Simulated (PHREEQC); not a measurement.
PHREEQC input (ion-association model, wateq4f.dat):

```
SOLUTION 1
  temp 25
  units mol/kgw
  pH 7 charge
  N(5) 0.049
  S(6) 0.0052
  Cu(2) 0.0052
END
```

Output (species under 1e-12 mol/kgw left out):

```
Initial solution 1.

-----------------------------Solution composition------------------------------

	Elements           Molality       Moles

	Cu(2)             5.200e-03   5.200e-03
	N(5)              4.900e-02   4.900e-02
	S(6)              5.200e-03   5.200e-03

----------------------------Description of solution----------------------------

                                       pH  =   1.413      Charge balance
                                       pe  =   4.000
                        Activity of water  =   0.998
                 Ionic strength (mol/kgw)  =   6.201e-02
                       Mass of water (kg)  =   1.000e+00
                 Total alkalinity (eq/kg)  =  -4.900e-02
                       Temperature (°C)  =  25.00
                  Electrical balance (eq)  =  -3.481e-11
 Percent error, 100*(Cat-|An|)/(Cat+|An|)  =  -0.00
                               Iterations  =   8
                                  Total H  = 1.110614e+02
                                  Total O  = 5.567402e+01

----------------------------Distribution of species----------------------------

                                               Log       Log       Log    mole V
   Species          Molality    Activity  Molality  Activity     Gamma  cm³/mol

   H+              4.573e-02   3.864e-02    -1.340    -1.413    -0.073      0.00
   H2O             5.551e+01   9.982e-01     1.744    -0.001     0.000     18.07
Cu(2)         5.200e-03
   Cu+2            4.885e-03   2.229e-03    -2.311    -2.652    -0.341     (0)
   CuSO4           3.149e-04   3.194e-04    -3.502    -3.496     0.006     (0)
   CuOH+           7.177e-10   5.758e-10    -9.144    -9.240    -0.096     (0)
N(5)          4.900e-02
   NO3-            4.900e-02   3.875e-02    -1.310    -1.412    -0.102     (0)
S(6)          5.200e-03
   HSO4-           3.266e-03   2.637e-03    -2.486    -2.579    -0.093     (0)
   SO4-2           1.619e-03   7.019e-04    -2.791    -3.154    -0.363     (0)
   CuSO4           3.149e-04   3.194e-04    -3.502    -3.496     0.006     (0)

------------------------------Saturation indices-------------------------------

  Phase               SI** log IAP   log K(298 K,   1 atm)

  Antlerite       -13.75     -5.46    8.29  Cu3(OH)4SO4
  Brochantite     -20.63     -5.29   15.34  Cu4(OH)6SO4
  Chalcanthite     -3.17     -5.81   -2.64  CuSO4:5H2O
  Cu(OH)2          -8.47      0.17    8.64  Cu(OH)2
  Cu2(OH)3NO3     -11.72     -2.48    9.24  Cu2(OH)3NO3
  CuOCuSO4        -17.16     -5.63   11.53  CuO:CuSO4
  CuSO4            -8.82     -5.81    3.01  CuSO4
  H2(g)           -10.83    -13.98   -3.15  H2
  H2O(g)           -1.51     -0.00    1.51  H2O
  Langite         -22.08     -5.29   16.79  Cu4(OH)6SO4:H2O
  O2(g)           -61.54    -64.43   -2.89  O2
  Tenorite         -7.45      0.17    7.62  CuO

**For a gas, SI = log10(fugacity). Fugacity = pressure * phi / 1 atm.
  For ideal gases, phi = 1.
```

Precipitation was switched off in this run. Rows of some solids may be left out of the saturation table. The pe isn't typed and stays at its default of 4, so the indices of metals, sulfur and redox gases mean little.
